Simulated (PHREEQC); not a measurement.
PHREEQC input (ion-association model, phreeqc.dat):

```
SOLUTION 1
  temp 53
  units mol/kgw
  pH 7 charge
  P 0.031
  K 0.031
  F 0.13
  Si 2.1e-05
END
```

Output (species under 1e-12 mol/kgw left out):

```
Initial solution 1.

-----------------------------Solution composition------------------------------

	Elements           Molality       Moles

	F                 1.300e-01   1.300e-01
	K                 3.100e-02   3.100e-02
	P                 3.100e-02   3.100e-02
	Si                2.100e-05   2.100e-05

----------------------------Description of solution----------------------------

                                       pH  =   2.373      Charge balance
                                       pe  =   4.000
    Specific Conductance (µS/cm,  53°C)  = 7892
                        Density (g/cm³)  =   0.99038
                               Volume (L)  =   1.01660
                        Activity of water  =   0.997
                 Ionic strength (mol/kgw)  =   3.594e-02
                       Mass of water (kg)  =   1.000e+00
                 Total alkalinity (eq/kg)  =  -1.300e-01
                       Temperature (°C)  =  53.00
                  Electrical balance (eq)  =   8.545e-18
 Percent error, 100*(Cat-|An|)/(Cat+|An|)  =   0.00
                               Iterations  =  19
                                  Total H  = 1.112043e+02
                                  Total O  = 5.563022e+01

----------------------------Distribution of species----------------------------

                                               Log       Log       Log    mole V
   Species          Molality    Activity  Molality  Activity     Gamma  cm³/mol

   H+              4.916e-03   4.233e-03    -2.308    -2.373    -0.065      0.00
   OH-             1.863e-11   1.537e-11   -10.730   -10.813    -0.084     -3.60
   H2O             5.551e+01   9.967e-01     1.744    -0.001     0.000     18.26
F             1.300e-01
   HF              1.066e-01   1.075e-01    -0.972    -0.969     0.004     13.41
   F-              1.207e-02   9.957e-03    -1.918    -2.002    -0.084     -1.39
   HF2-            5.612e-03   4.669e-03    -2.251    -2.331    -0.080     22.82
   SiF6-2          2.100e-05   1.029e-05    -4.678    -4.988    -0.310     43.84
K             3.100e-02
   K+              3.100e-02   2.561e-02    -1.509    -1.592    -0.083      9.79
   KHPO4-          1.538e-08   1.291e-08    -7.813    -7.889    -0.076     36.76
P             3.100e-02
   H2PO4-          1.819e-02   1.527e-02    -1.740    -1.816    -0.076     32.67
   H3PO4           1.281e-02   1.291e-02    -1.893    -1.889     0.004     48.49
   HPO4-2          5.279e-07   2.586e-07    -6.277    -6.587    -0.310      6.00
   KHPO4-          1.538e-08   1.291e-08    -7.813    -7.889    -0.076     36.76
Si            2.100e-05
   SiF6-2          2.100e-05   1.029e-05    -4.678    -4.988    -0.310     43.84

------------------------------Saturation indices-------------------------------

  Phase               SI** log IAP   log K(326 K,   1 atm)

  Chalcedony       -9.39    -12.64   -3.25  SiO2
  H2(g)           -12.87    -16.01   -3.14  H2
  H2O(g)           -0.85     -0.00    0.85  H2O
  O2(g)           -49.07    -52.11   -3.04  O2
  Quartz           -9.04    -12.64   -3.60  SiO2
  SiO2(a)         -10.14    -12.64   -2.50  SiO2

**For a gas, SI = log10(fugacity). Fugacity = pressure * phi / 1 atm.
  For ideal gases, phi = 1.
```

No solid was allowed to form. Constants without temperature data keep their 25 °C values here. SiF6-2 is the database's only silicon fluoride. Rows of some solids may be left out of the saturation table. The pe isn't typed and stays at its default of 4, so the indices of metals, sulfur and redox gases mean little. The printed conductance leaves out ions that have no diffusion coefficient in the database. Solids whose constants lack an enthalpy keep their 25 °C log K in the table.
